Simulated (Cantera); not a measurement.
Source: NASA polynomial tables (part measured, part estimated), evaluated in Cantera. Values are per mole of reaction as written; species without (g) are pure solids or liquids, kept so even where they would boil at 1 bar. TiN: taken at fixed stoichiometry.

3 Cl₂(g) + 2 TiN → N₂(g) + 2 TiCl₃(g)

```tsv
T (K)	ΔH° (kJ)	ΔS° (J/K)	ΔG° (kJ)	log10 K
300	-403.3	95.6	-432.0	75.22
1573	…	…	…	…
1773	-424.4	74.6	-556.7	16.40
1973	-429.8	71.8	-571.4	15.13
2173	…	…	…	…
2373	…	…	…	…
2573	-451.8	62.1	-611.6	12.42
2773	…	…	…	…
```

Problem. Fill in the missing entries.

Solution. 
- 1573, ΔH° (kJ): -419.8
- 1573, ΔS° (J/K): 77.4
- 1573, ΔG° (kJ): -541.5
- 1573, log10 K: 17.98
- 2173, ΔH° (kJ): -436.1
- 2173, ΔS° (J/K): 68.7
- 2173, ΔG° (kJ): -585.4
- 2173, log10 K: 14.07
- 2373, ΔH° (kJ): -443.5
- 2373, ΔS° (J/K): 65.5
- 2373, ΔG° (kJ): -598.8
- 2373, log10 K: 13.18
- 2773, ΔH° (kJ): -461.3
- 2773, ΔS° (J/K): 58.6
- 2773, ΔG° (kJ): -623.7
- 2773, log10 K: 11.75
